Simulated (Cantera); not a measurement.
Feed: 1 mol TEOS, a varied amount of CO₂, equilibrated at 0.133 bar.

These are equilibrium values from Cantera (NASA tables, ideal gas, pure condensed phases), not measurements of a reactor. Candidate condensed phases: C, C₆H₆, C₇H₈, C₈H₁₈, H₂O, Si, SiC, SiO₂; 123 gas species. The feed counts by its element totals alone. The tables hold silica as quartz up to 1696 K and as liquid above; real silica turns to tridymite and cristobalite and melts near 1996 K. Equilibrium is a limit: real reactors are often held back by kinetics, nucleation or transport.

### Question
What condenses at these points (T in °C, n(CO₂) in mol): (850, 0.37); (600, 0.76); (1000, 6.4); (850, 26); (950, 0.76)?

### Answer
```tsv
T (°C)	n(CO₂) in mol	condensed phases	Si condensed (%)
850	0.37	C + SiO₂	100.0
600	0.76	C + SiO₂	100.0
1000	6.4	SiO₂	100.0
850	26	SiO₂	100.0
950	0.76	C + SiO₂	100.0
```
